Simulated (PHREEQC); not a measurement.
PHREEQC input (ion-association model, phreeqc.dat):

```
SOLUTION 1
  temp 25
  units mol/kgw
  pH 7 charge
  Br 0.014
  Li 0.088
  B 3.3e-05
  Cl 0.074
END
```

Output (species under 1e-10 mol/kgw left out):

```
Initial solution 1.

-----------------------------Solution composition------------------------------

	Elements           Molality       Moles

	B                 3.300e-05   3.300e-05
	Br                1.400e-02   1.400e-02
	Cl                7.400e-02   7.400e-02
	Li                8.800e-02   8.800e-02

----------------------------Description of solution----------------------------

                                       pH  =   6.753      Charge balance
                                       pe  =   4.000
    Specific Conductance (µS/cm,  25°C)  = 8495
                        Density (g/cm³)  =   0.99979
                               Volume (L)  =   1.00457
                        Activity of water  =   0.997
                 Ionic strength (mol/kgw)  =   8.800e-02
                       Mass of water (kg)  =   1.000e+00
                 Total alkalinity (eq/kg)  =   3.448e-18
                       Temperature (°C)  =  25.00
                  Electrical balance (eq)  =  -2.957e-14
 Percent error, 100*(Cat-|An|)/(Cat+|An|)  =  -0.00
                               Iterations  =   4
                                  Total H  = 1.110125e+02
                                  Total O  = 5.550632e+01

----------------------------Distribution of species----------------------------

                                               Log       Log       Log    mole V
   Species          Molality    Activity  Molality  Activity     Gamma  cm³/mol

   H+              2.126e-07   1.766e-07    -6.672    -6.753    -0.081      0.00
   OH-             7.408e-08   5.713e-08    -7.130    -7.243    -0.113     -3.76
   H2O             5.551e+01   9.970e-01     1.744    -0.001     0.000     18.07
B             3.300e-05
   H3BO3           3.286e-05   3.353e-05    -4.483    -4.475     0.009     39.23
   H2BO3-          1.386e-07   1.093e-07    -6.858    -6.962    -0.103     (0)
Br            1.400e-02
   Br-             1.400e-02   1.069e-02    -1.854    -1.971    -0.117     24.80
Cl            7.400e-02
   Cl-             7.400e-02   5.741e-02    -1.131    -1.241    -0.110     18.32
Li            8.800e-02
   Li+             8.800e-02   7.063e-02    -1.056    -1.151    -0.095     -1.16

------------------------------Saturation indices-------------------------------

  Phase               SI** log IAP   log K(298 K,   1 atm)

  H2(g)           -21.55    -24.66   -3.10  H2
  H2O(g)           -1.50     -0.00    1.50  H2O
  O2(g)           -40.18    -43.07   -2.89  O2

**For a gas, SI = log10(fugacity). Fugacity = pressure * phi / 1 atm.
  For ideal gases, phi = 1.
```

No solid was allowed to form. Rows of some solids may be left out of the saturation table. The pe isn't typed and stays at its default of 4, so the indices of metals, sulfur and redox gases mean little.
